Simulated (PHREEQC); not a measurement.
# Hard or scaling water

Solution (25 °C): 0.0014 mol/kgw SrCl2, 0.0087 mol/kgw Na2SO4 and 7.6e-05 mol/kgw H4SiO4. Closed to the air; pH follows from the charge balance.

The numbers come from PHREEQC with the ion-association model, phreeqc.dat.

Precipitation was switched off in this run.

### Question
What pH, specific conductance does the model give?

### Answer
pH 6.91; specific conductance 2070 µS/cm.

### Question
In which forms is S present?

### Answer
SO4-2 91 %, SrSO4 5.0 %, NaSO4- 4.2 % of the S.

The solution is supersaturated, for example in Celestite, so a real one may precipitate; this is no full list. Species that the database lacks are ignored.
